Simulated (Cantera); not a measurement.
Input: 1 mol SiC, 0.33 mol CO₂, 640 mol N₂, at 1825 °C.

These are equilibrium values from Cantera (NASA tables, ideal gas, pure condensed phases), not measurements of a reactor. Candidate condensed phases: C, Si, SiC, SiO₂, Si₂N₂O, Si₃N₄; 34 gas species. Mutual solubility and eutectic melting of coexisting phases are not modelled. Kinetics and transport are ignored.

Which condensed phases are stable at each of these points (P (Pa)): 0.100, 1, 10, 100, 1000, 10000, 100000, 1000000?


```tsv
P (Pa)	condensed phases	Si condensed (%)
0.100	gas only	0.0
1	C(graphite)	0.0
10	C(graphite)	0.0
100	C(graphite)	0.0
1000	C(graphite) + SiC(s)	23.2
10000	SiC(s)	71.6
100000	SiC(s)	81.0
1000000	SiC(s) + Si₃N₄(s)	97.1
```

At 0.100 Pa nothing is condensed. From 1.00 Pa to 100 Pa the condensed part is C(graphite). At 1000 Pa the condensed part is C(graphite) + SiC(s). From 10000 Pa to 100000 Pa the condensed part is SiC(s). At 1000000 Pa the condensed part is SiC(s) + Si₃N₄(s).
